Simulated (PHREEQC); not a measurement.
A made-up water analysis in mg/kgw, 43 °C, pH 2.04, pe 11.5: Na 49; K 20.5; Ca 182; Mg 4.76; Cl 53.9; S(6) as SO4 1360; Sr 0.693; Al 0.261; Mn(2) 1.1; N(5) as NO3 0.125; Ba 2.75.

Valence states are taken as typed.

The numbers come from PHREEQC with the ion-association model, wateq4f.dat.

No solid was allowed to form.

**Question.** Predict the ionic strength.

**Answer.** ionic strength 0.0305 mol/kgw.

**Question.** In which forms is Al present?

**Answer.** AlSO4+ 75 %, Al+3 16 %, Al(SO4)2- 9.1 % of the Al.

Examples of supersaturated solids here: Barite. Others may be too. Constants without temperature data keep their 25 °C values here.
